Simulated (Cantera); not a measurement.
Equilibrium for silicon etching in halogen gases: Si + HBr

A closed system holds: 1 mol Si, 1.1 mol HBr, held at 750 °C.

Method: chemical equilibrium by Gibbs-energy minimisation in Cantera with the NASA 1993 tables (ideal gas, pure condensed phases). Candidate condensed phases: Br2, Si; 19 gas species. The tables' values for SiBr3 are old estimates; treat these amounts as uncertain. The numbers say what is thermodynamically allowed, not how fast it happens.

```
P (Pa)   x H2  x SiBr4   x HBr  x SiBr2  x SiHBr3  x SiBr3  n Si(s)
------  -----  -------  ------  -------  --------  -------  -------
1       0.398   0.0762   0.284    0.231  0.000527  0.00923    0.677
5.20    0.458    0.150   0.238    0.142   0.00142   0.0101    0.711
27      0.517    0.213   0.183   0.0745   0.00297  0.00877    0.730
140     0.563    0.256   0.133   0.0358   0.00536  0.00666    0.736
720     0.595    0.281  0.0928   0.0166   0.00890  0.00475    0.735
3700    0.616    0.295  0.0635  0.00748    0.0141  0.00327    0.731
19000   0.629    0.300  0.0428  0.00333    0.0218  0.00220    0.727
100000  0.635    0.299  0.0284  0.00145    0.0330  0.00145    0.722
```
x: gas mole fraction; n: condensed amount in mol.

From 1.00 Pa to 1.00 bar the condensed part is Si(s). The main Si-bearing gas is SiBr2 at 1.00 Pa and SiBr4 at 1.00 bar. The share of Si in condensed phases is highest at 1.40 mbar (73.6 %) and lowest at 1.00 Pa (67.7 %).
